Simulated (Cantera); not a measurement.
Standard-state values (1 bar) from the NASA 1993 polynomials, evaluated with Cantera. Values are per mole of reaction as written; species without (g) are pure solids or liquids, kept so even where they would boil at 1 bar.

2 Cr + NO₂(g) → Cr₂N + O₂(g), with ΔH° = -159.7 kJ and ΔS° = -17.3 J/K at 300 K.

### Question
How far is the shortcut ΔG° ≈ ΔH°(300 K) − T·ΔS°(300 K) from the full temperature-dependent value at 1425, 1500, 1575, 1650, 1725, 1800, 1875 K?

### Answer
```csv
T (K),shortcut (kJ),full (kJ),difference (kJ),difference in log10 K
1425,-135.1,-146.7,11.6,-0.43
1500,-133.8,-146.6,12.7,-0.44
1575,-132.5,-146.4,13.9,-0.46
1650,-131.2,-146.3,15.0,-0.48
1725,-129.9,-146.1,16.2,-0.49
1800,-128.6,-145.9,17.3,-0.50
1875,-127.3,-145.8,18.5,-0.51
```
The shortcut ignores the heat-capacity change of the reaction.
